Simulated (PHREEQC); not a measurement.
**Ultrapure water in contact with air or piping**

Model water analysis in mg/L, 20 °C, pH 5.84, pe 1.9:

| constituent | mg/L |
|---|---|
| Na | 0.000987 |
| K | 0.0977 |
| Ca | 0.0395 |
| Mg | 0.0111 |
| Cl | 0.0467 |
| S(6) as SO4 | 0.0536 |
| Alkalinity as HCO3 | 0.188 |
| Si as SiO2 | 5.58e-05 |
| Br | 0.0026 |
| B | 0.00108 |
| Fe(2) | 0.00121 |

Cl is adjusted to close the charge balance.
Valence states are taken as typed.

All values are PHREEQC results (ion-association model, wateq4f.dat), not measurements.

Question: Give the saturation index SI = log(IAP/K) of Chalcedony (SiO2), Quartz (SiO2), before anything precipitates. Which could form?

Answer: Chalcedony -5.42; Quartz -4.98. All of them are undersaturated. (pH 5.84.)
